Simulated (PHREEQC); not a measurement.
## Buffer

A solution holds 0.019 mol/kgw HF and 0.0017 mol/kgw K2HPO4, at 25 °C. It is in equilibrium with CO2 at log p = -3.4 (atm). Otherwise closed; pH follows from the charge balance.

All values are PHREEQC results (ion-association model, phreeqc.dat), not measurements.

```json
{
 "pH": "2.63",
 "ionic_strength": "0.00592 mol/kgw",
 "total_alkalinity": "-17.3 meq/kg"
}
```

```
species  molality  activity   log γ
-------  --------  --------  ------
HF         0.0141    0.0142   0.001
F-        0.00439   0.00404  -0.036
K+        0.00340   0.00313  -0.036
H+        0.00252   0.00234  -0.032
H2PO4-    0.00129   0.00119  -0.035
H3PO4    0.000410  0.000410   0.001
HF2-     0.000238  0.000219  -0.036
CO2       1.35e-5   1.36e-5   0.001
HPO4-2    4.36e-8   3.17e-8  -0.139
HCO3-     2.79e-9   2.58e-9  -0.035
```

Precipitation was switched off in this run.
